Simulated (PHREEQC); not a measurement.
Part of a PHREEQC output (ion-association model, phreeqc.dat) (species under 1e-09 mol/kgw left out):

```
Initial solution 1.

-----------------------------Solution composition------------------------------

	Elements           Molality       Moles

	B                 1.100e-04   1.100e-04
	C(4)              1.027e-05   1.027e-05  Equilibrium with CO2(g)
	F                 3.548e-01   3.548e-01
	N(-3)             1.748e-01   1.748e-01
	S(6)              6.600e-02   6.600e-02
	Si                2.400e-03   2.400e-03

----------------------------Description of solution----------------------------

                                       pH  =   2.085      Charge balance
                                       pe  =   4.000
    Specific Conductance (µS/cm,  25°C)  = 17269
                        Density (g/cm³)  =   1.00510
                               Volume (L)  =   1.01145
                        Activity of water  =   0.991
                 Ionic strength (mol/kgw)  =   2.044e-01
                       Mass of water (kg)  =   1.000e+00
                 Total alkalinity (eq/kg)  =  -3.120e-01
                       Total CO2 (mol/kg)  =   1.027e-05
                       Temperature (°C)  =  25.00
                  Electrical balance (eq)  =  -2.602e-17
 Percent error, 100*(Cat-|An|)/(Cat+|An|)  =  -0.00
                               Iterations  =  21
                                  Total H  = 1.120137e+02
                                  Total O  = 5.577024e+01

----------------------------Distribution of species----------------------------

                                               Log       Log       Log    mole V
   Species          Molality    Activity  Molality  Activity     Gamma  cm³/mol

   H+              1.032e-02   8.222e-03    -1.986    -2.085    -0.099      0.00
   H2O             5.551e+01   9.907e-01     1.744    -0.004     0.000     18.07
B             1.100e-04
   BF4-            1.098e-04   8.190e-05    -3.959    -4.087    -0.128     (0)
   BF3OH-          1.519e-07   1.133e-07    -6.818    -6.946    -0.128     (0)
C(4)          1.027e-05
   CO2             1.027e-05   1.076e-05    -4.989    -4.968     0.020     34.43
F             3.548e-01
   HF              2.516e-01   2.637e-01    -0.599    -0.579     0.020     12.50
   F-              3.033e-02   2.139e-02    -1.518    -1.670    -0.152     -0.92
   HF2-            2.903e-02   2.164e-02    -1.537    -1.665    -0.128     22.46
   SiF6-2          2.400e-03   7.095e-04    -2.620    -3.149    -0.529     44.16
   BF4-            1.098e-04   8.190e-05    -3.959    -4.087    -0.128     (0)
   BF3OH-          1.519e-07   1.133e-07    -6.818    -6.946    -0.128     (0)
N(-3)         1.748e-01
   NH4+            1.558e-01   1.058e-01    -0.807    -0.976    -0.168     18.25
   NH4SO4-         1.901e-02   1.417e-02    -1.721    -1.849    -0.128     38.50
   NH3             6.995e-09   7.332e-09    -8.155    -8.135     0.020     24.42
S(6)          6.600e-02
   SO4-2           3.584e-02   1.040e-02    -1.446    -1.983    -0.537     16.10
   NH4SO4-         1.901e-02   1.417e-02    -1.721    -1.849    -0.128     38.50
   HSO4-           1.115e-02   8.313e-03    -1.953    -2.080    -0.128     40.66
Si            2.400e-03
   SiF6-2          2.400e-03   7.095e-04    -2.620    -3.149    -0.529     44.16

------------------------------Saturation indices-------------------------------

  Phase               SI** log IAP   log K(298 K,   1 atm)

  Chalcedony      -11.43    -14.98   -3.55  SiO2
  CO2(g)           -3.50     -4.97   -1.47  CO2	 Pressure   0.0 atm, phi 1.000
  H2(g)           -12.22    -15.32   -3.10  H2
  H2O(g)           -1.51     -0.00    1.50  H2O
  NH3(g)           -9.93     -8.13    1.80  NH3
  O2(g)           -58.86    -61.75   -2.89  O2
  Quartz          -11.00    -14.98   -3.98  SiO2
  SiO2(a)         -12.27    -14.98   -2.71  SiO2

**For a gas, SI = log10(fugacity). Fugacity = pressure * phi / 1 atm.
  For ideal gases, phi = 1.
```

Problem. What share of the S does its main species hold, and what mean charge does dissolved S carry?

Solution. SO4-2 holds 54 % of the S; over all its species the charge per S is -1.54.

This is a speciation only: nothing precipitates in the calculation. SiF6-2 is the database's only silicon fluoride. Real BF4- forms and hydrolyses slowly; the run takes it at equilibrium. Rows of some solids may be left out of the saturation table. The pe isn't typed and stays at its default of 4, so the indices of metals, sulfur and redox gases mean little. The printed conductance leaves out ions that have no diffusion coefficient in the database.
